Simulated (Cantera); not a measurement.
Cantera with NASA thermochemical tables; ideal gases at 1 bar, condensed phases pure. Values are per mole of reaction as written; species without (g) are pure solids or liquids, kept so even where they would boil at 1 bar. NbO: taken at fixed stoichiometry.

NO₂(g) + 5 NbO + 3 OH(g) = NH₃(g) + 5 NbO₂(g)

| T (K) | ΔH° (kJ) | ΔS° (J/K) | ΔG° (kJ) | log10 K | condensed phases |
|---|---|---|---|---|---|
| 1898 | 778.0 | 400.6 | 17.7 | -0.49 | NbO(s) |
| 1998 | [?] | [?] | [?] | [?] | NbO(s) |
| 2098 | [?] | [?] | [?] | [?] | NbO(s) |
| 2198 | 745.8 | 384.9 | -100.1 | 2.38 | NbO(s) |
| 2298 | 307.4 | 186.6 | -121.4 | 2.76 | NbO(l) |
| 2398 | 295.9 | 181.7 | -139.8 | 3.04 | NbO(l) |
| 2498 | 284.3 | 176.9 | -157.7 | 3.30 | NbO(l) |
| 2598 | 272.6 | 172.4 | -175.2 | 3.52 | NbO(l) |
| 2698 | 261.0 | 168.0 | -192.2 | 3.72 | NbO(l) |

Q: Complete the blanks.

A: 
- 1998, ΔH° (kJ): 767.7
- 1998, ΔS° (J/K): 395.3
- 1998, ΔG° (kJ): -22.1
- 1998, log10 K: 0.58
- 2098, ΔH° (kJ): 757.0
- 2098, ΔS° (J/K): 390.1
- 2098, ΔG° (kJ): -61.4
- 2098, log10 K: 1.53
